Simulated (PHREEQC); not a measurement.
7 g of hydrous ferric oxide (600 m²/g; 0.2 weak and 0.005 strong sites per Fe, Dzombak-Morel constants, diffuse double layer) in 1 kg of water with 0.005 mol/kgw of an inert sodium salt and 3.3 mmol/kgw PbCl2, 1.6 mmol/kgw NiCl2 and 0.42 mmol/kgw NaH2PO4, at 25 °C; the pH is set by adding NaOH or the inert anion's acid. Oxygen alone is held at its pressure in air (log pO2 = -0.68). The system is closed to CO2. Precipitation was switched off in this run.

The series has 17 steps of pH, from 3 to 11.

Equilibrium calculation in PHREEQC: ion-association model, wateq4f.dat.

Problem. Near which pH is half of the Pb sorbed, and on which side is more sorbed?

Solution. Near pH 4.7, with more sorbed at higher pH.

Problem. Near which pH is half of the Ni sorbed, and on which side is more sorbed?

Solution. Near pH 6.5, with more sorbed at higher pH.

Problem. Near which pH is half of the P sorbed, and on which side is more sorbed?

Solution. Near pH 10.5, with more sorbed at lower pH.

Along this series the solution becomes supersaturated in solids that the run did not let form, among them Clpyromorphite, Ni(OH)2. H3PO4, which wateq4f.dat lacks, is added to it with the constant of phreeqc.dat. The database has no phosphate complexes of Pb, Ni. The oxide is taken as insoluble; below pH 4 it would dissolve.
